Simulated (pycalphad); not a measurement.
An equivalent pycalphad script:

```python
from pycalphad import Database, equilibrium, calculate, variables as v
import numpy as np
db = Database('COST507.tdb')
comps = ['SI', 'MN', 'VA']
phases = ['BCC_A2', 'CBCC_A12', 'CUB_A13', 'DIAMOND_A4', 'FCC_A1', 'LIQUID', 'MN11SI19', 'MN3SI', 'MN5SI3', 'MN6SI', 'MN9SI2', 'MNSI']
eq = equilibrium(db, comps, phases, {v.X('MN'): 0.405, v.T: np.arange(2350, 499, -75), v.P: 101325, v.N: 1}, output=['HM', 'SM'])
```

All values are pycalphad results on the COST 507 light-alloy database (1999) (1 atm), not direct measurements. No gas phase is included, though pure Mn would boil below 2077 °C. The data set is of 1999 and partly superseded. Phase fractions are per mole of atoms. Diffusion is slow at the low end, where real alloys seldom reach equilibrium.

Results at three of the temperatures:

```
T = 2200.00 K, P = 101325 Pa, N = 1 mol of atoms
G = -165341 J/mol, H = 66627 J/mol, S = 105.44 J/(mol K)  (SER reference)
chemical potentials (J/mol): Si -132279, Mn -213914
phase             fraction      x(Si)      x(Mn)
LIQUID              1.0000     0.5950     0.4050
```

```
T = 1225.00 K, P = 101325 Pa, N = 1 mol of atoms
G = -76298 J/mol, H = 843 J/mol, S = 62.97 J/(mol K)  (SER reference)
chemical potentials (J/mol): Si -46031, Mn -120764
phase             fraction      x(Si)      x(Mn)
MN11SI19            0.7125     0.6333     0.3667
MNSI                0.2875     0.5000     0.5000
```

```
T = 1000.00 K, P = 101325 Pa, N = 1 mol of atoms
G = -62749 J/mol, H = -5410 J/mol, S = 57.34 J/(mol K)  (SER reference)
chemical potentials (J/mol): Si -36044, Mn -101982
phase             fraction      x(Si)      x(Mn)
MN11SI19            0.7125     0.6333     0.3667
MNSI                0.2875     0.5000     0.5000
```

Changes of the phase set, refined by bisection:

```
T (°C)   phases above     phases below
------  -------------  ---------------
1210.3         liquid    liquid + MNSI
1150.2  liquid + MNSI  MN11SI19 + MNSI
```

Database names, with the compositions (at.%) that they take in these runs: MNSI: Si 50 Mn 50; MN11SI19: Si 63 Mn 37.
